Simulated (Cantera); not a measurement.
An adiabatic, constant-pressure homogeneous reactor starts with 2.63 % C2H4, 18.4 % O2, 79.0 % N2, at 1550 K and 398 Torr.

Computed with Cantera and GRI-Mech 3.0 (53 species, 325 reactions). GRI-Mech 3.0 was tuned for natural gas; its chemistry of ethylene as a main component is partial and can be far from experiment.

Predict: time of steepest temperature rise; temperature at 0.200 s; equilibrium temperature; x(O2) at 0.200 s; x(H2O) at 0.200 s; x(H2) at 0.200 s.


| Property | Result |
|---|---|
| time of steepest temperature rise | 72.1 µs |
| temperature at 0.200 s | 2358 K |
| equilibrium temperature | 2358 K |
| x(O2) at 0.200 s | 0.0976 (gas-phase equilibrium 0.0974) |
| x(H2O) at 0.200 s | 0.0485 (gas-phase equilibrium 0.0485) |
| x(H2) at 0.200 s | 0.000616 (gas-phase equilibrium 0.000615) |
